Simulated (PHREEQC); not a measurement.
Consider water at 25 °C with 1.3 mmol/kgw FeCl3, 0.48 mmol/kgw CuCl2, 20 mmol/kgw H2SO4 and 0.045 mmol/kgw NaCl. Closed to the air; pH follows from the charge balance.

Equilibrium calculation in PHREEQC: ion-association model, phreeqc.dat.

**Question.** Give the saturation index SI = log(IAP/K) of Fe(OH)3(a) (Fe(OH)3), Goethite (FeOOH), Hematite (Fe2O3), before anything precipitates. Which could form?

**Answer.** Fe(OH)3(a) -4.77; Goethite +1.12; Hematite +4.24. Supersaturated: Goethite, Hematite. (pH 1.60.)

A positive SI says that a solid can form, not how fast.
